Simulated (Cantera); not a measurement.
An adiabatic, constant-volume homogeneous reactor starts with C2H4 : O2 : N2 = 1 : 4.35 : 30 (molar parts), at 1248 K and 285 Torr. Integrator tolerance rtol = 1e-08.

Cantera simulation using GRI-Mech 3.0 (53 species, 325 reactions); the numbers are that mechanism's predictions, not measurements. GRI-Mech 3.0 was tuned for natural gas; its chemistry of ethylene as a main component is partial and can be far from experiment.

```csv
quantity,before,after
time of steepest temperature rise,0.484 ms,0.737 ms
temperature at 2.00 s,2385 K,1983 K
equilibrium temperature,2385 K,1983 K
x(C2H4) at 2.00 s,<1e-12 (gas-phase equilibrium <1e-12),<1e-12 (gas-phase equilibrium <1e-12)
x(O2) at 2.00 s,0.0356 (gas-phase equilibrium 0.0356),1.86e-7 (gas-phase equilibrium 1.87e-7)
x(HO2) at 2.00 s,1.84e-6 (gas-phase equilibrium 1.84e-6),3.94e-11 (gas-phase equilibrium 3.95e-11)
x(C2H6) at 2.00 s,<1e-12 (gas-phase equilibrium <1e-12),<1e-12 (gas-phase equilibrium <1e-12)
x(CO2) at 2.00 s,0.0502 (gas-phase equilibrium 0.0502),0.0134 (gas-phase equilibrium 0.0134)
```

Question: Which change was made?
A. initial temperature 1248 to 1075 K
B. N2 30 to 52 parts
C. O2 4.35 to 1.8 parts
D. O2 4.35 to 2.2 parts

Answer: C, O2 4.35 to 1.8 parts
